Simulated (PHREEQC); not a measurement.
Part of a PHREEQC output (ion-association model, wateq4f.dat) (species under 1e-09 mol/kgw left out):

```
Initial solution 1.

-----------------------------Solution composition------------------------------

	Elements           Molality       Moles

	Cl                3.800e-03   3.800e-03
	Li                2.800e-01   2.800e-01
	Mg                3.000e-01   3.000e-01
	S(6)              4.400e-01   4.400e-01

----------------------------Description of solution----------------------------

                                       pH  =   3.240      Charge balance
                                       pe  =   4.000
                        Activity of water  =   0.987
                 Ionic strength (mol/kgw)  =   7.429e-01
                       Mass of water (kg)  =   1.000e+00
                 Total alkalinity (eq/kg)  =  -3.800e-03
                       Temperature (°C)  =  25.00
                  Electrical balance (eq)  =   5.927e-12
 Percent error, 100*(Cat-|An|)/(Cat+|An|)  =   0.00
                               Iterations  =  15
                                  Total H  = 1.110162e+02
                                  Total O  = 5.726622e+01

----------------------------Distribution of species----------------------------

                                               Log       Log       Log    mole V
   Species          Molality    Activity  Molality  Activity     Gamma  cm³/mol

   H+              7.649e-04   5.750e-04    -3.116    -3.240    -0.124      0.00
   H2O             5.551e+01   9.866e-01     1.744    -0.006     0.000     18.07
Cl            3.800e-03
   Cl-             3.800e-03   2.345e-03    -2.420    -2.630    -0.210     (0)
Li            2.800e-01
   Li+             2.417e-01   1.661e-01    -0.617    -0.780    -0.163     (0)
   LiSO4-          3.834e-02   2.522e-02    -1.416    -1.598    -0.182     (0)
Mg            3.000e-01
   MgSO4           1.995e-01   2.368e-01    -0.700    -0.626     0.074     (0)
   Mg+2            1.005e-01   2.904e-02    -0.998    -1.537    -0.539     (0)
S(6)          4.400e-01
   MgSO4           1.995e-01   2.368e-01    -0.700    -0.626     0.074     (0)
   SO4-2           1.991e-01   3.479e-02    -0.701    -1.459    -0.758     (0)
   LiSO4-          3.834e-02   2.522e-02    -1.416    -1.598    -0.182     (0)
   HSO4-           3.035e-03   1.945e-03    -2.518    -2.711    -0.193     (0)

------------------------------Saturation indices-------------------------------

  Phase               SI** log IAP   log K(298 K,   1 atm)

  Brucite         -11.91      4.93   16.84  Mg(OH)2
  Epsomite         -0.90     -3.04   -2.14  MgSO4:7H2O
  H2(g)           -14.48    -17.63   -3.15  H2
  H2O(g)           -1.52     -0.01    1.51  H2O
  O2(g)           -54.24    -57.13   -2.89  O2

**For a gas, SI = log10(fugacity). Fugacity = pressure * phi / 1 atm.
  For ideal gases, phi = 1.
```

**Question.** What share of the Mg does its main species hold, and what mean charge does dissolved Mg carry?

**Answer.** MgSO4 holds 66 % of the Mg; over all its species the charge per Mg is 0.67.

This is a speciation only: nothing precipitates in the calculation. Caution: at this ionic strength the ion-association model is outside its range; a Pitzer model would be the better tool where its parameters exist. Rows of some solids may be left out of the saturation table. The pe isn't typed and stays at its default of 4, so the indices of metals, sulfur and redox gases mean little.
